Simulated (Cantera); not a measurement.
Charge: 1 mol CCl4, 0.029 mol Si, 1.4 mol H2, 0.04 mol CH4, at 0.593 Torr.

Method: chemical equilibrium by Gibbs-energy minimisation in Cantera with the NASA 1993 tables (ideal gas, pure condensed phases). Candidate condensed phases: C, C6H6, C7H8, C8H18, Si, SiC; 109 gas species. The tables' values for CCl are old estimates; treat these amounts as uncertain. Rates play no part. All values below are at 3098 K.

Base state: Cl 0.527, H 0.383, C 0.0447, C3 0.0245, C2 0.00899, HCl 0.00526, Si 0.00355, H2 0.00259 (mole fractions); condensed: gas only.

Q: What changes in the equilibrium state with this change: pressure from 0.593 Torr to 75.0 Torr?

A: 
```tsv
species	before	after
Cl	0.527	0.489
HCl	0.00526	0.264
H	0.383	0.163
H2	0.00259	0.0596
C	0.0447	0.00125
C3	0.0245	0.00857
SiC2	0.000288	0.00184
SiCl2	1.70e-7	0.00120
C4H2	4.64e-8	0.000167
C2Cl2	7.89e-9	1.07e-5
C2HCl	8.61e-7	0.000539
C(graphite), mol	0	0.772
```
The tables' values for SiCl, CCl are old estimates; treat these amounts as uncertain.
